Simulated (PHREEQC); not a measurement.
PHREEQC input (ion-association model, wateq4f.dat):

```
SOLUTION 1
  temp 49
  units mol/kgw
  pH 7 charge
  F 0.7809
  Cs 0.00049
  Si 0.13
  N(-3) 0.26
END
```

Output (species under 1e-08 mol/kgw left out):

```
Initial solution 1.

-----------------------------Solution composition------------------------------

	Elements           Molality       Moles

	Cs                4.900e-04   4.900e-04
	F                 7.809e-01   7.809e-01
	N(-3)             2.600e-01   2.600e-01
	Si                1.300e-01   1.300e-01

----------------------------Description of solution----------------------------

                                       pH  =   3.104      Charge balance
                                       pe  =   4.000
                        Activity of water  =   0.993
                 Ionic strength (mol/kgw)  =   3.903e-01
                       Mass of water (kg)  =   1.000e+00
                 Total alkalinity (eq/kg)  =  -5.204e-01
                       Temperature (°C)  =  49.00
                  Electrical balance (eq)  =   2.782e-11
 Percent error, 100*(Cat-|An|)/(Cat+|An|)  =   0.00
                               Iterations  =  11
                                  Total H  = 1.120629e+02
                                  Total O  = 5.551126e+01

----------------------------Distribution of species----------------------------

                                               Log       Log       Log    mole V
   Species          Molality    Activity  Molality  Activity     Gamma  cm³/mol

   H+              1.028e-03   7.870e-04    -2.988    -3.104    -0.116      0.00
   H2O             5.551e+01   9.932e-01     1.744    -0.003     0.000     18.23
Cs            4.900e-04
   Cs+             4.900e-04   3.528e-04    -3.310    -3.452    -0.143     (0)
F             7.809e-01
   SiF6-2          1.287e-01   2.856e-02    -0.890    -1.544    -0.654     (0)
   HF              4.304e-03   4.709e-03    -2.366    -2.327     0.039     (0)
   F-              3.960e-03   2.539e-03    -2.402    -2.595    -0.193     (0)
   HF2-            8.068e-05   5.174e-05    -4.093    -4.286    -0.193     (0)
   H2F2            2.139e-05   2.340e-05    -4.670    -4.631     0.039     (0)
N(-3)         2.600e-01
   NH4+            2.600e-01   1.872e-01    -0.585    -0.728    -0.143     (0)
   NH3             6.476e-07   6.476e-07    -6.189    -6.189     0.000     (0)
Si            1.300e-01
   SiF6-2          1.287e-01   2.856e-02    -0.890    -1.544    -0.654     (0)
   H4SiO4          1.261e-03   1.380e-03    -2.899    -2.860     0.039     (0)

------------------------------Saturation indices-------------------------------

  Phase               SI** log IAP   log K(322 K,   1 atm)

  Chalcedony        0.44     -2.85   -3.29  SiO2
  Cristobalite      0.43     -2.85   -3.29  SiO2
  H2(g)           -14.21    -17.45   -3.25  H2
  H2O(g)           -0.94     -0.00    0.94  H2O
  NH3(g)           -7.51     -6.19    1.32  NH3
  O2(g)           -47.28    -50.31   -3.03  O2
  Quartz            0.80     -2.85   -3.65  SiO2
  Silicagel        -0.08     -2.85   -2.78  SiO2
  SiO2(a)          -0.33     -2.85   -2.53  SiO2

**For a gas, SI = log10(fugacity). Fugacity = pressure * phi / 1 atm.
  For ideal gases, phi = 1.
```

Precipitation was switched off in this run. Examples of supersaturated solids here: Quartz (slow to form), Chalcedony (slow to form). Others may be too. Species that the database lacks are ignored. Away from 25 °C the constants follow the database's enthalpies or fits; those with neither stay at their 25 °C values. SiF6-2 is the database's only silicon fluoride. Rows of some solids may be left out of the saturation table. The pe isn't typed and stays at its default of 4, so the indices of metals, sulfur and redox gases mean little. Solids whose constants lack an enthalpy keep their 25 °C log K in the table.
